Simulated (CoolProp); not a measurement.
R1234ze(E) at 293.15 K and 1.53 MPa is throttled through a valve to 0.553 MPa with no heat exchange. Each further row changes one setting.

Model: reference Helmholtz-energy equation of state, Thol 2016, in CoolProp.

```tsv
case	temperature change (K)	final phase	final density (kg/m³)
as stated	+0.1	liquid	1180
outlet pressure 0.166 MPa	-27.0	two-phase, vapour fraction 0.192	45.9
outlet pressure 0.719 MPa	+0.1	liquid	1180
```
